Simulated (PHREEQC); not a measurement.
PHREEQC input (ion-association model, phreeqc.dat):

```
SOLUTION 1
  temp 25
  units mol/kgw
  pH 7 charge
  Cl 0.054
  N(-3) 0.054051
END
```

Output (species under 1e-08 mol/kgw left out):

```
Initial solution 1.

-----------------------------Solution composition------------------------------

	Elements           Molality       Moles

	Cl                5.400e-02   5.400e-02
	N(-3)             5.405e-02   5.405e-02

----------------------------Description of solution----------------------------

                                       pH  =   6.329      Charge balance
                                       pe  =   4.000
    Specific Conductance (µS/cm,  25°C)  = 7048
                        Density (g/cm³)  =   0.99797
                               Volume (L)  =   1.00493
                        Activity of water  =   0.998
                 Ionic strength (mol/kgw)  =   5.400e-02
                       Mass of water (kg)  =   1.000e+00
                 Total alkalinity (eq/kg)  =   5.100e-05
                       Temperature (°C)  =  25.00
                  Electrical balance (eq)  =   3.290e-13
 Percent error, 100*(Cat-|An|)/(Cat+|An|)  =   0.00
                               Iterations  =   5
                                  Total H  = 1.112286e+02
                                  Total O  = 5.550622e+01

----------------------------Distribution of species----------------------------

                                               Log       Log       Log    mole V
   Species          Molality    Activity  Molality  Activity     Gamma  cm³/mol

   H+              5.514e-07   4.691e-07    -6.259    -6.329    -0.070      0.00
   OH-             2.671e-08   2.154e-08    -7.573    -7.667    -0.094     -3.86
   H2O             5.551e+01   9.982e-01     1.744    -0.001     0.000     18.07
Cl            5.400e-02
   Cl-             5.400e-02   4.370e-02    -1.268    -1.359    -0.092     18.26
N(-3)         5.405e-02
   NH4+            5.400e-02   4.294e-02    -1.268    -1.367    -0.100     18.12
   NH3             5.152e-05   5.217e-05    -4.288    -4.283     0.005     24.42

------------------------------Saturation indices-------------------------------

  Phase               SI** log IAP   log K(298 K,   1 atm)

  H2(g)           -20.71    -23.81   -3.10  H2
  H2O(g)           -1.50     -0.00    1.50  H2O
  NH3(g)           -6.08     -4.28    1.80  NH3
  O2(g)           -41.87    -44.77   -2.89  O2

**For a gas, SI = log10(fugacity). Fugacity = pressure * phi / 1 atm.
  For ideal gases, phi = 1.
```

This is a speciation only: nothing precipitates in the calculation. Rows of some solids may be left out of the saturation table. The pe isn't typed and stays at its default of 4, so the indices of metals, sulfur and redox gases mean little.
